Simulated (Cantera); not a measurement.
**Reactions in the system N-O-Zr**

Standard-state values (1 bar) from the NASA 1993 polynomials, evaluated with Cantera. Values are per mole of reaction as written; species without (g) are pure solids or liquids, kept so even where they would boil at 1 bar. ZrN: taken at fixed stoichiometry.

4 ZrN + 5 O2(g) ⇌ 2 N2O(g) + 4 ZrO2

```tsv
T (K)	ΔH° (kJ)	ΔS° (J/K)	ΔG° (kJ)	log10 K	condensed phases
2548	-2725.0	-495.9	-1461.3	29.96	ZrN(s), ZrO2(tetragonal)
2573	-2725.7	-496.2	-1448.9	29.41	ZrN(s), ZrO2(tetragonal)
2598	-2726.5	-496.5	-1436.5	28.88	ZrN(s), ZrO2(tetragonal)
2623	-2727.3	-496.8	-1424.1	28.36	ZrN(s), ZrO2(s)
2648	-2728.1	-497.1	-1411.7	27.85	ZrN(s), ZrO2(s)
```

2 NO(g) + ZrO2(g) ⇌ Zr + 2 NO2(g)

```json
[
 {"T (K)": "2548", "ΔH° (kJ)": "229.4", "ΔS° (J/K)": "-143.1", "ΔG° (kJ)": "594.0", "log10 K": "-12.18"},
 {"T (K)": "2573", "ΔH° (kJ)": "230.1", "ΔS° (J/K)": "-142.8", "ΔG° (kJ)": "597.6", "log10 K": "-12.13"},
 {"T (K)": "2598", "ΔH° (kJ)": "230.8", "ΔS° (J/K)": "-142.5", "ΔG° (kJ)": "601.2", "log10 K": "-12.09"},
 {"T (K)": "2623", "ΔH° (kJ)": "231.6", "ΔS° (J/K)": "-142.3", "ΔG° (kJ)": "604.7", "log10 K": "-12.04"},
 {"T (K)": "2648", "ΔH° (kJ)": "232.3", "ΔS° (J/K)": "-142.0", "ΔG° (kJ)": "608.3", "log10 K": "-12.00"}
]
```

ZrN + O(g) ⇌ Zr + NO(g)

```csv
T (K),ΔH° (kJ),ΔS° (J/K),ΔG° (kJ),log10 K
2548,210.9,41.7,104.6,-2.14
2573,210.8,41.7,103.5,-2.10
2598,210.6,41.6,102.5,-2.06
2623,210.5,41.6,101.5,-2.02
2648,210.3,41.5,100.4,-1.98
```
